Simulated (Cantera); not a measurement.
Cantera with NASA thermochemical tables; ideal gases at 1 bar, condensed phases pure. Values are per mole of reaction as written; species without (g) are pure solids or liquids, kept so even where they would boil at 1 bar.

Between 775 and 2275 K, where is each reaction favourable under standard conditions?
- 3 CaF2 + 2 N(g) = 3 Ca + 2 NF3(g)


- 3 CaF2 + 2 N(g) = 3 Ca + 2 NF3(g): ΔG° is 2377 kJ at 775 K and 2313 kJ at 2275 K; it stays positive (K < 1). ΔH° is 2267 kJ and ΔS° -20 J/K at 2275 K.
